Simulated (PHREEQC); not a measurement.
PHREEQC input (ion-association model, wateq4f.dat):

```
SOLUTION_SPECIES
  PO4-3 + 3H+ = H3PO4  # constants of phreeqc.dat
    -log_k 21.721
    -delta_h -10.1 kJ
SOLUTION 1
  temp 20
  units mmol/kgw
  pH 7 charge
  F 8.949
  Cs 0.049
  P 25
END
```

Output:

```
Initial solution 1.

-----------------------------Solution composition------------------------------

	Elements           Molality       Moles

	Cs                4.900e-05   4.900e-05
	F                 8.949e-03   8.949e-03
	P                 2.500e-02   2.500e-02

----------------------------Description of solution----------------------------

                                       pH  =   1.982      Charge balance
                                       pe  =   4.000
                        Activity of water  =   0.999
                 Ionic strength (mol/kgw)  =   1.152e-02
                       Mass of water (kg)  =   1.000e+00
                 Total alkalinity (eq/kg)  =  -3.390e-02
                       Temperature (°C)  =  20.00
                  Electrical balance (eq)  =  -2.005e-16
 Percent error, 100*(Cat-|An|)/(Cat+|An|)  =  -0.00
                               Iterations  =   9
                                  Total H  = 1.110963e+02
                                  Total O  = 5.560622e+01

----------------------------Distribution of species----------------------------

                                               Log       Log       Log    mole V
   Species          Molality    Activity  Molality  Activity     Gamma  cm³/mol

   H+              1.147e-02   1.043e-02    -1.940    -1.982    -0.041      0.00
   OH-             7.270e-13   6.504e-13   -12.138   -12.187    -0.048     (0)
   H2O             5.551e+01   9.992e-01     1.744    -0.000     0.000     18.05
Cs            4.900e-05
   Cs+             4.900e-05   4.395e-05    -4.310    -4.357    -0.047     (0)
F             8.949e-03
   HF              7.904e-03   7.925e-03    -2.102    -2.101     0.001     (0)
   F-              6.190e-04   5.538e-04    -3.208    -3.257    -0.048     (0)
   H2F2            1.951e-04   1.956e-04    -3.710    -3.709     0.001     (0)
   HF2-            1.805e-05   1.615e-05    -4.744    -4.792    -0.048     (0)
H(0)          1.616e-15
   H2              8.080e-16   8.101e-16   -15.093   -15.091     0.001     (0)
O(0)          0.000e+00
   O2              0.000e+00   0.000e+00   -63.840   -63.839     0.001     (0)
P             2.500e-02
   H3PO4           1.412e-02   1.416e-02    -1.850    -1.849     0.001     (0)
   H2PO4-          1.088e-02   9.795e-03    -1.963    -2.009    -0.046     (0)
   HPO4-2          8.670e-08   5.667e-08    -7.062    -7.247    -0.185     (0)
   PO4-3           5.760e-18   2.213e-18   -17.240   -17.655    -0.415     (0)

------------------------------Saturation indices-------------------------------

  Phase               SI** log IAP   log K(293 K,   1 atm)

  H2(g)           -11.96    -15.09   -3.13  H2
  H2O(g)           -1.64     -0.00    1.64  H2O
  O2(g)           -60.98    -63.84   -2.85  O2

**For a gas, SI = log10(fugacity). Fugacity = pressure * phi / 1 atm.
  For ideal gases, phi = 1.
```

This is a speciation only: nothing precipitates in the calculation. Complexes and solids missing from the database can't appear. H3PO4, which wateq4f.dat lacks, is added to it with the constant of phreeqc.dat. Rows of some solids may be left out of the saturation table. The pe isn't typed and stays at its default of 4, so the indices of metals, sulfur and redox gases mean little.
